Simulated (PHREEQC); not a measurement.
Predominance of Pb at 25 °C: total Pb 0.002 mol/kgw, in an inert sodium salt; pH is set by adding NaOH or an inert acid, and the ionic strength runs from 0.011 to 0.53 mol/kgw over the map. No CO2 enters from the air. The second axis is log10 of total S(6) in mol/kgw; Pb is present as Pb, under 0.21 atm of O2. The run lets Litharge, Anglesite, Larnakite precipitate or redissolve, and no other solid.  Each point names the form that holds most of the Pb.

Model: ion-association model, wateq4f.dat, run in PHREEQC.

```
log total S(6) | pH from 1 to 9 in steps of 0.5
  -0.9 | b  b  b  b  b  b  b  b  b  b  b  b  c  c  c  c  c
 -1.32 | b  b  b  b  b  b  b  b  b  b  b  b  c  c  c  c  c
 -1.73 | b  b  b  b  b  b  b  b  b  b  b  b  c  c  c  c  c
 -2.15 | b  b  b  b  b  b  b  b  b  b  b  c  c  c  c  c  c
 -2.57 | b  b  b  b  b  b  b  b  b  b  b  c  c  c  c  c  c
 -2.98 | a  a  a  a  a  a  b  b  b  c  c  c  c  c  c  c  c
  -3.4 | a  a  a  a  a  a  a  a  a  a  a  a  a  c  c  d  d
 -3.82 | a  a  a  a  a  a  a  a  a  a  a  a  a  a  d  d  d
 -4.23 | a  a  a  a  a  a  a  a  a  a  a  a  a  a  d  d  d
 -4.65 | a  a  a  a  a  a  a  a  a  a  a  a  a  d  d  d  e
 -5.07 | a  a  a  a  a  a  a  a  a  a  a  a  a  d  d  d  e
 -5.48 | a  a  a  a  a  a  a  a  a  a  a  a  a  d  d  d  e
  -5.9 | a  a  a  a  a  a  a  a  a  a  a  a  a  d  d  d  e
```

Key: a = Pb+2, b = Anglesite (solid), c = Larnakite (solid), d = Pb3(OH)4+2, e = Litharge (solid).

Phases and species missing from the database can't appear, and slow reactions may keep a real system off this map.
